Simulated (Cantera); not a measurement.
Standard-state values (1 bar) from the NASA 1993 polynomials, evaluated with Cantera. Values are per mole of reaction as written; species without (g) are pure solids or liquids, kept so even where they would boil at 1 bar.

Task: Between 400 and 800 K, where is each reaction favourable under standard conditions?
- 2 Hg + O2(g) → 2 HgO
- Zr + O2(g) → ZrO2(g)
- 1.143 Ti + O2(g) → 0.2857 Ti4O7

Result: 
- 2 Hg + O2(g) → 2 HgO: ΔG° is -95 kJ at 400 K and -12 kJ at 800 K; it stays negative (K > 1). ΔH° is -172 kJ and ΔS° -201 J/K at 800 K.
- Zr + O2(g) → ZrO2(g): ΔG° is -298 kJ at 400 K and -308 kJ at 800 K; it stays negative (K > 1). ΔH° is -289 kJ and ΔS° 23 J/K at 800 K.
- 1.143 Ti + O2(g) → 0.2857 Ti4O7: ΔG° is -899 kJ at 400 K and -828 kJ at 800 K; it stays negative (K > 1). ΔH° is -967 kJ and ΔS° -174 J/K at 800 K.
